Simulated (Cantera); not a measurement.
Input (Python, Cantera) and output of one run.

```python
import numpy as np
import cantera as ct

gas_names = """
    AL ALH ALO ALOH ALO2 ALO2H AL2 AL2O AL2O2 H HALO HO2 H2 H2O H2O2 O OH O2 O3
""".split()
cond_names = """
    AL(cr) AL(L) AL2O3(a) AL2O3(L) H2O(s) H2O(L)
""".split()


# ... load() reads the species with a 1 bar reference pressure and builds the phases ...
atoms = {
    'Al2O3': {'AL': 2, 'O': 3},
    'H2': {'H': 2},
}
top_T = {}  # K; cautious upper limits of use, not melting points


# ... equilibrate(T, P, feed) seeds the gas with the atoms and calls Mixture.equilibrate('TP', solver="vcs", rtol=1e-11, max_steps=5000) ...
results = []
feed = {'Al2O3': 1, 'H2': 1100}  # mol
for P in [10, 32, 100, 320, 1000, 3200, 10000, 32000, 100000, 320000, 1000000]:
    for T in [950, 1050, 1150, 1250, 1350, 1450, 1550, 1650, 1750, 1850, 1950, 2050, 2150]:
        mix = equilibrate(T, P, feed)
        results.append((T, P, feed, dict(zip(mix.species_names, mix.species_moles))))

for T, P, feed, n in results:
    print(f"{T:7g} {P:10.4g}  " + (" + ".join(c for c in cond_names if n.get(c, 0) > 1e-12) or "gas only"))
```

Result:

```
    950         10  AL2O3(a)
   1050         10  AL2O3(a)
   1150         10  AL2O3(a)
   1250         10  AL2O3(a)
   1350         10  AL2O3(a)
   1450         10  AL2O3(a)
   1550         10  AL2O3(a)
   1650         10  AL2O3(a)
   1750         10  AL2O3(a)
   1850         10  AL2O3(a)
   1950         10  AL2O3(a)
   2050         10  gas only
   2150         10  gas only
    950         32  AL2O3(a)
   1050         32  AL2O3(a)
   1150         32  AL2O3(a)
   1250         32  AL2O3(a)
   1350         32  AL2O3(a)
   1450         32  AL2O3(a)
   1550         32  AL2O3(a)
   1650         32  AL2O3(a)
   1750         32  AL2O3(a)
   1850         32  AL2O3(a)
   1950         32  AL2O3(a)
   2050         32  gas only
   2150         32  gas only
    950        100  AL2O3(a)
   1050        100  AL2O3(a)
   1150        100  AL2O3(a)
   1250        100  AL2O3(a)
   1350        100  AL2O3(a)
   1450        100  AL2O3(a)
   1550        100  AL2O3(a)
   1650        100  AL2O3(a)
   1750        100  AL2O3(a)
   1850        100  AL2O3(a)
   1950        100  AL2O3(a)
   2050        100  AL2O3(a)
   2150        100  gas only
    950        320  AL2O3(a)
   1050        320  AL2O3(a)
   1150        320  AL2O3(a)
   1250        320  AL2O3(a)
   1350        320  AL2O3(a)
   1450        320  AL2O3(a)
   1550        320  AL2O3(a)
   1650        320  AL2O3(a)
   1750        320  AL2O3(a)
   1850        320  AL2O3(a)
   1950        320  AL2O3(a)
   2050        320  AL2O3(a)
   2150        320  gas only
    950       1000  AL2O3(a)
   1050       1000  AL2O3(a)
   1150       1000  AL2O3(a)
   1250       1000  AL2O3(a)
   1350       1000  AL2O3(a)
   1450       1000  AL2O3(a)
   1550       1000  AL2O3(a)
   1650       1000  AL2O3(a)
   1750       1000  AL2O3(a)
   1850       1000  AL2O3(a)
   1950       1000  AL2O3(a)
   2050       1000  AL2O3(a)
   2150       1000  AL2O3(a)
    950       3200  AL2O3(a)
   1050       3200  AL2O3(a)
   1150       3200  AL2O3(a)
   1250       3200  AL2O3(a)
   1350       3200  AL2O3(a)
   1450       3200  AL2O3(a)
   1550       3200  AL2O3(a)
   1650       3200  AL2O3(a)
   1750       3200  AL2O3(a)
   1850       3200  AL2O3(a)
   1950       3200  AL2O3(a)
   2050       3200  AL2O3(a)
   2150       3200  AL2O3(a)
    950      1e+04  AL2O3(a)
   1050      1e+04  AL2O3(a)
   1150      1e+04  AL2O3(a)
   1250      1e+04  AL2O3(a)
   1350      1e+04  AL2O3(a)
   1450      1e+04  AL2O3(a)
   1550      1e+04  AL2O3(a)
   1650      1e+04  AL2O3(a)
   1750      1e+04  AL2O3(a)
   1850      1e+04  AL2O3(a)
   1950      1e+04  AL2O3(a)
   2050      1e+04  AL2O3(a)
   2150      1e+04  AL2O3(a)
    950    3.2e+04  AL2O3(a)
   1050    3.2e+04  AL2O3(a)
   1150    3.2e+04  AL2O3(a)
   1250    3.2e+04  AL2O3(a)
   1350    3.2e+04  AL2O3(a)
   1450    3.2e+04  AL2O3(a)
   1550    3.2e+04  AL2O3(a)
   1650    3.2e+04  AL2O3(a)
   1750    3.2e+04  AL2O3(a)
   1850    3.2e+04  AL2O3(a)
   1950    3.2e+04  AL2O3(a)
   2050    3.2e+04  AL2O3(a)
   2150    3.2e+04  AL2O3(a)
    950      1e+05  AL2O3(a)
   1050      1e+05  AL2O3(a)
   1150      1e+05  AL2O3(a)
   1250      1e+05  AL2O3(a)
   1350      1e+05  AL2O3(a)
   1450      1e+05  AL2O3(a)
   1550      1e+05  AL2O3(a)
   1650      1e+05  AL2O3(a)
   1750      1e+05  AL2O3(a)
   1850      1e+05  AL2O3(a)
   1950      1e+05  AL2O3(a)
   2050      1e+05  AL2O3(a)
   2150      1e+05  AL2O3(a)
    950    3.2e+05  AL2O3(a)
   1050    3.2e+05  AL2O3(a)
   1150    3.2e+05  AL2O3(a)
   1250    3.2e+05  AL2O3(a)
   1350    3.2e+05  AL2O3(a)
   1450    3.2e+05  AL2O3(a)
   1550    3.2e+05  AL2O3(a)
   1650    3.2e+05  AL2O3(a)
   1750    3.2e+05  AL2O3(a)
   1850    3.2e+05  AL2O3(a)
   1950    3.2e+05  AL2O3(a)
   2050    3.2e+05  AL2O3(a)
   2150    3.2e+05  AL2O3(a)
    950      1e+06  AL2O3(a)
   1050      1e+06  AL2O3(a)
   1150      1e+06  AL2O3(a)
   1250      1e+06  AL2O3(a)
   1350      1e+06  AL2O3(a)
   1450      1e+06  AL2O3(a)
   1550      1e+06  AL2O3(a)
   1650      1e+06  AL2O3(a)
   1750      1e+06  AL2O3(a)
   1850      1e+06  AL2O3(a)
   1950      1e+06  AL2O3(a)
   2050      1e+06  AL2O3(a)
   2150      1e+06  AL2O3(a)
```

These are equilibrium values from Cantera (NASA tables, ideal gas, pure condensed phases), not measurements of a reactor.
